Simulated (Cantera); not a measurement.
Dilute partial oxidation

An isothermal, constant-pressure homogeneous reactor starts with 0.317 % C₂H₆, 0.654 % O₂, 99.0 % N₂, at 1150 K and 7500 Torr.

Detailed kinetics in Cantera: GRI-Mech 3.0 (53 species, 325 reactions).

```tsv
t (s)	x C₂H₆	x O₂	x CH₄	x OH	x C₂H	x CH₂
3.00e-6	0.00317	0.00654	4.35e-11	<1e-12	<1e-12	<1e-12
1.61e-5	0.00317	0.00654	1.23e-9	9.66e-12	<1e-12	<1e-12
8.66e-5	0.00317	0.00654	3.17e-8	7.81e-11	<1e-12	<1e-12
0.000465	0.00317	0.00653	4.91e-7	8.07e-10	<1e-12	<1e-12
0.00250	0.00310	0.00651	1.80e-6	1.61e-8	<1e-12	<1e-12
0.0134	3.13e-5	0.00150	0.000290	1.76e-7	1.55e-11	2.05e-9
0.0721	6.38e-6	0.000243	0.000330	7.59e-9	<1e-12	1.09e-10
0.387	1.85e-6	4.10e-5	0.000342	6.64e-10	<1e-12	7.12e-12
2.08	5.98e-7	6.08e-6	0.000349	1.08e-10	<1e-12	<1e-12
11.2	2.89e-7	4.59e-7	0.000352	3.36e-11	<1e-12	<1e-12
60.0	2.66e-7	1.17e-10	0.000358	2.74e-11	<1e-12	<1e-12
```
x: mole fraction; the columns are a selection and need not sum to one.

Equilibrium at this temperature and pressure: C₂H₆ <1e-12, O₂ <1e-12, CH₄ 1.42e-8, OH 8.25e-12, C₂H <1e-12, CH₂ <1e-12 (gas phase only).
